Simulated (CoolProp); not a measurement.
Properties of CF3OCH3 (HFE-143m) along the isotherm 16.35 °C (Tc = 104.8 °C, pc = 36.45 bar, ω = 0.289).

Model: reference Helmholtz-energy equation of state, Akasaka 2012, in CoolProp.

| p (bar) | phase | Z | expansivity (1/kK) |
|---|---|---|---|
| 6.07 | liquid | 0.02251 | 2.882 |
| 12.1 | liquid | 0.04475 | … |
| 18.2 | liquid | 0.06712 | … |
| 24.3 | liquid | 0.08939 | 2.727 |
| 30.4 | liquid | … | 2.681 |
| 36.4 | liquid | … | 2.638 |
| 42.5 | liquid | 0.1552 | 2.597 |
| 48.6 | liquid | 0.1771 | 2.557 |
| 54.7 | liquid | 0.1988 | … |

**Question.** Some entries are withheld; supply them.

**Answer.** 
- 12.1, expansivity (1/kK): 2.828
- 18.2, expansivity (1/kK): 2.776
- 30.4, Z: 0.1115
- 36.4, Z: 0.1332
- 54.7, expansivity (1/kK): 2.520
